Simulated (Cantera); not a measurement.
Charge: 1 mol Si, 0.36 mol Br2, at 1100 K and 750 Torr.

Method: chemical equilibrium by Gibbs-energy minimisation in Cantera with the NASA 1993 tables (ideal gas, pure condensed phases). Candidate condensed phases: Br2, Si; 9 gas species. The tables' values for SiBr3 are old estimates; treat these amounts as uncertain. Rates play no part.

Base state: SiBr4 0.983, SiBr2 0.00897, SiBr3 0.00849 (mole fractions); condensed: Si(s).

Task: What changes in the equilibrium state with this change: pressure from 750 Torr to 75.0 Torr?

Result: 
```csv
species,before,after
SiBr4,0.983,0.957
SiBr2,0.00897,0.0280
SiBr3,0.00849,0.0148
"Si(s), mol",0.819,0.817
```
